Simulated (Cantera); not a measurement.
Reactions in the system Cr-N-O

Cantera with NASA thermochemical tables; ideal gases at 1 bar, condensed phases pure. Values are per mole of reaction as written; species without (g) are pure solids or liquids, kept so even where they would boil at 1 bar.

4 CrO3(g) + N2(g) → 12 O(g) + 2 Cr2N

| T (K) | ΔH° (kJ) | ΔS° (J/K) | ΔG° (kJ) | log10 K |
|---|---|---|---|---|
| 900 | 3970.2 | 921.9 | 3140.6 | -182.27 |
| 975 | 3976.5 | 928.5 | 3071.2 | -164.53 |
| 1050 | 3982.8 | 934.8 | 3001.3 | -149.30 |
| 1125 | 3989.3 | 940.7 | 2931.0 | -136.08 |
| 1200 | 3995.9 | 946.4 | 2860.2 | -124.50 |
| 1275 | 4002.7 | 951.9 | 2789.0 | -114.26 |
| 1350 | 4009.7 | 957.3 | 2717.4 | -105.14 |
| 1425 | 4016.9 | 962.4 | 2645.4 | -96.97 |
| 1500 | 4024.3 | 967.5 | 2573.1 | -89.60 |
| 1575 | 4031.8 | 972.4 | 2500.3 | -82.92 |

4 NO2(g) + CrN → CrO3(g) + 5 NO(g)

```json
[
 {"T (K)": "900", "ΔH° (kJ)": "140.5", "ΔS° (J/K)": "318.0", "ΔG° (kJ)": "-145.6", "log10 K": "8.45"},
 {"T (K)": "975", "ΔH° (kJ)": "139.4", "ΔS° (J/K)": "316.8", "ΔG° (kJ)": "-169.4", "log10 K": "9.08"},
 {"T (K)": "1050", "ΔH° (kJ)": "138.2", "ΔS° (J/K)": "315.5", "ΔG° (kJ)": "-193.2", "log10 K": "9.61"},
 {"T (K)": "1125", "ΔH° (kJ)": "136.9", "ΔS° (J/K)": "314.4", "ΔG° (kJ)": "-216.8", "log10 K": "10.06"},
 {"T (K)": "1200", "ΔH° (kJ)": "135.5", "ΔS° (J/K)": "313.2", "ΔG° (kJ)": "-240.3", "log10 K": "10.46"},
 {"T (K)": "1275", "ΔH° (kJ)": "134.1", "ΔS° (J/K)": "312.1", "ΔG° (kJ)": "-263.8", "log10 K": "10.81"},
 {"T (K)": "1350", "ΔH° (kJ)": "132.7", "ΔS° (J/K)": "310.9", "ΔG° (kJ)": "-287.1", "log10 K": "11.11"},
 {"T (K)": "1425", "ΔH° (kJ)": "131.1", "ΔS° (J/K)": "309.8", "ΔG° (kJ)": "-310.4", "log10 K": "11.38"},
 {"T (K)": "1500", "ΔH° (kJ)": "129.6", "ΔS° (J/K)": "308.8", "ΔG° (kJ)": "-333.6", "log10 K": "11.62"},
 {"T (K)": "1575", "ΔH° (kJ)": "127.9", "ΔS° (J/K)": "307.7", "ΔG° (kJ)": "-356.7", "log10 K": "11.83"}
]
```
